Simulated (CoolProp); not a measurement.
The fluid at 412.13 K and 0.557 MPa flows at 0.34 m/s in a round tube of 2 mm bore and 45 µm roughness, fully developed (64/Re and Nu = 3.66 if laminar; Colebrook and Gnielinski if turbulent). The same conditions are run with several fluids, on thermodynamics alone (safety and materials aside).

Model: reference Helmholtz-energy equation of state of each fluid (isopentane: Lemmon 2006; R142b: Lemmon 2006; R407C: Lemmon 2003; CF4 (R14): Platzer 1990; isobutane: Bücker 2006), in CoolProp. The equations of Platzer and Polt are older, rougher fits. Blends and air are pseudo-pure fits.

### Question
Rank isopentane, R142b, R407C, CF4 (R14), isobutane by Reynolds number, highest first.

### Answer
isopentane (887), R142b (810), isobutane (660), R407C (573), CF4 (R14) (431)

```
fluid       Darcy friction factor  pressure drop (Pa/m)  heat-transfer coefficient (W/(m² K))  mass flow (kg/h)
----------  ---------------------  --------------------  ------------------------------------  ----------------
isopentane                 0.0722                  26.8                                  52.0            0.0494
R142b                      0.0790                  39.2                                  37.0            0.0660
R407C                       0.112                  46.5                                  40.7            0.0554
CF4 (R14)                   0.149                  61.7                                  46.4            0.0552
isobutane                  0.0970                  27.9                                  56.3            0.0383
```

Transport values come from each fluid's own correlations; those of isopentane, R142b, CF4 (R14) are estimates that may be off by 10 % or more.
